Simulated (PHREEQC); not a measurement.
FeCl3 is added in steps, without added water, to 1 kg of water holding 0.036 mol HF, 0.00031 mol Na2SO4 and 0.00011 mol KCl, at 25 °C. Oxygen is held at 0.21 atm. No CO2 enters from the air. Only these solids could form: Goethite, Jarosite-K, Jarosite-Na, Halite, Mirabilite.

Base run: PHREEQC, ion-association model, wateq4f.dat. Each further column changes one thing. The table gives HF (mol/kgw).

```
FeCl3 added (mol)     base  0.021 mol/kgw H3PO4 added  HF from 0.036 to 0.0072 mol/kgw  Na2SO4 left out  no solid may form
-----------------  -------  -------------------------  -------------------------------  ---------------  -----------------
0                   0.0269                     0.0290                          0.00505           0.0270             0.0269
0.0108              0.0110                     0.0257                          0.00367           0.0110             0.0110
0.0198             0.00839                     0.0221                          0.00281          0.00838            0.00300
0.0306             0.00678                     0.0139                          0.00206          0.00678           0.000835
0.0414             0.00557                    0.00561                          0.00152          0.00556           0.000393
0.0522             0.00462                    0.00467                          0.00114          0.00461           0.000255
0.0612             0.00398                    0.00403                         0.000914          0.00398           0.000201
0.072              0.00336                    0.00342                         0.000725          0.00336           0.000164
```

wateq4f.dat counts part of the HF as a dimer, H2F2, which phreeqc.dat doesn't know; its constant is uncertain. Fluoro complexes past AlF4- and FeF3 are missing from the database. H3PO4, which wateq4f.dat lacks, is added to it with the constant of phreeqc.dat. In at least one series the solution becomes supersaturated in solids that the run did not let form, among them Goethite. Solids allowed in the column '0.021 mol/kgw H3PO4 added': Goethite, Strengite, Jarosite-K, Jarosite-Na, Halite, Mirabilite. Solids allowed in the column 'Na2SO4 left out': Goethite.
